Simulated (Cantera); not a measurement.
Feed: 1 mol CHF3, 2.2 mol F2, 4 mol H2, at 1800 °C and 100000 Pa.

Equilibrium computed with Cantera from the NASA thermochemical tables; the gas is ideal and each condensed phase is pure. Candidate condensed phases: C, C6H6, C7H8, C8H18; 95 gas species. Rates play no part.

Base state: HF 0.902, H2 0.0970, H 0.000820, C2H2 (acetylene) 0.000119 (mole fractions); condensed: C(graphite).

Problem. What changes in the equilibrium state with this change: CHF3 replaced by CH3F?

Solution. 
```json
[
 {"species": "HF", "before": "0.902", "after": "0.658"},
 {"species": "H2", "before": "0.0970", "after": "0.340"},
 {"species": "H", "before": "0.000820", "after": "0.00153"},
 {"species": "CH4", "before": "3.31e-6", "after": "4.07e-5"},
 {"species": "C2H2 (acetylene)", "before": "0.000119", "after": "0.000417"},
 {"species": "C(graphite), mol", "before": "0.998", "after": "0.993"}
]
```
